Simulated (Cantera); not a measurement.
What does this Cantera script print?

```python
import numpy as np
import cantera as ct

gas_names = """
    N2O N NO
""".split()
cond_names = """
    NbO(s) NbO(L) Nb(cr) Nb(L) Nb2O5(s) Nb2O5(L) NbO2(I) NbO2(II) NbO2(III) NbO2(L)
""".split()


# ... load() reads the species with a 1 bar reference pressure and builds the phases ...
species = {s.name: s for s in load("nasa_gas.yaml", gas_names) + load("nasa_condensed.yaml", cond_names)}
# Each term lists the table entries of one substance; the one whose range holds T is used.
reactions = {
    '5 NbO = 3 Nb + Nb2O5':
        [(-5, ['NbO(s)', 'NbO(L)']), (3, ['Nb(cr)', 'Nb(L)']), (1, ['Nb2O5(s)', 'Nb2O5(L)'])],
    '2 NbO + 3 N2O(g) = 6 N(g) + Nb2O5':
        [(-2, ['NbO(s)', 'NbO(L)']), (-3, ['N2O']), (6, ['N']), (1, ['Nb2O5(s)', 'Nb2O5(L)'])],
    '2 NbO = Nb + NbO2':
        [(-2, ['NbO(s)', 'NbO(L)']), (1, ['Nb(cr)', 'Nb(L)']), (1, ['NbO2(I)', 'NbO2(II)', 'NbO2(III)', 'NbO2(L)'])],
    'NbO + N2O(g) = 2 NO(g) + Nb':
        [(-1, ['NbO(s)', 'NbO(L)']), (-1, ['N2O']), (2, ['NO']), (1, ['Nb(cr)', 'Nb(L)'])],
}


def pick(names, T):
    return next(species[n] for n in names if species[n].thermo.min_temp <= T <= species[n].thermo.max_temp)


results = []
for label, terms in reactions.items():
    print(label)
    print("     T/K   dH/kJ  dS/(J/K)   dG/kJ   log10 K")
    for T in [300, 1550, 1700, 1850, 2000, 2150, 2300, 2450, 2600, 2750, 2900]:
        used = [(nu, pick(names, T)) for nu, names in terms]
        dH = sum(nu * s.thermo.h(T) for nu, s in used) / 1e6
        dS = sum(nu * s.thermo.s(T) for nu, s in used) / 1e3
        dG = dH - T * dS / 1e3
        logK = -dG * 1e6 / (ct.gas_constant * T * np.log(10))
        results.append((label, T, dH, dS, dG, logK, [s.name for _, s in used]))
        print(f"{T:8g} {dH:8.1f} {dS:8.1f} {dG:8.1f} {logK:8.2f}")
```

Result:

```
5 NbO = 3 Nb + Nb2O5
     T/K   dH/kJ  dS/(J/K)   dG/kJ   log10 K
     300    198.7     16.6    193.8   -33.74
    1550    198.9     18.4    170.4    -5.74
    1700    197.2     17.3    167.7    -5.15
    1850    303.1     76.6    161.3    -4.56
    2000    309.2     79.8    149.6    -3.91
    2150    314.9     82.5    137.4    -3.34
    2300   -106.6   -108.2    142.2    -3.23
    2450   -100.6   -105.7    158.3    -3.37
    2600    -93.7   -102.9    173.9    -3.49
    2750    -85.7    -99.9    189.1    -3.59
    2900     -0.6    -69.0    199.6    -3.60
2 NbO + 3 N2O(g) = 6 N(g) + Nb2O5
     T/K   dH/kJ  dS/(J/K)   dG/kJ   log10 K
     300   1531.1    305.4   1439.5  -250.64
    1550   1575.1    372.4    997.9   -33.63
    1700   1577.2    373.6    942.0   -28.94
    1850   1686.7    435.0    882.0   -24.90
    2000   1696.3    440.0    816.4   -21.32
    2150   1705.3    444.3    750.0   -18.22
    2300   1543.0    370.8    690.1   -15.67
    2450   1551.2    374.3    634.2   -13.52
    2600   1559.3    377.5    577.8   -11.61
    2750   1567.3    380.5    520.9    -9.89
    2900   1575.2    383.3    463.7    -8.35
2 NbO = Nb + NbO2
     T/K   dH/kJ  dS/(J/K)   dG/kJ   log10 K
     300     44.4     -1.1     44.7    -7.78
    1550     55.3     10.3     39.3    -1.32
    1700     55.2     10.3     37.8    -1.16
    1850     54.9     10.1     36.2    -1.02
    2000     54.3      9.8     34.7    -0.91
    2150     53.4      9.4     33.3    -0.81
    2300    -24.9    -25.4     33.6    -0.76
    2450    -24.0    -25.0     37.4    -0.80
    2600    -22.8    -24.6     41.1    -0.83
    2750    -21.3    -24.0     44.7    -0.85
    2900      5.9    -14.1     46.8    -0.84
NbO + N2O(g) = 2 NO(g) + Nb
     T/K   dH/kJ  dS/(J/K)   dG/kJ   log10 K
     300    520.6    191.9    463.0   -80.62
    1550    509.4    180.6    229.4    -7.73
    1700    507.3    179.3    202.4    -6.22
    1850    505.1    178.1    175.6    -4.96
    2000    502.8    177.0    148.9    -3.89
    2150    500.6    175.9    122.5    -2.98
    2300    413.0    136.2     99.6    -2.26
    2450    410.9    135.4     79.3    -1.69
    2600    409.2    134.7     59.0    -1.19
    2750    407.8    134.2     38.9    -0.74
    2900    432.1    143.0     17.3    -0.31
```

Standard-state values (1 bar) from the NASA 1993 polynomials, evaluated with Cantera. NbO: taken at fixed stoichiometry. Condensed species are held in their standard states even where they would react or evaporate.
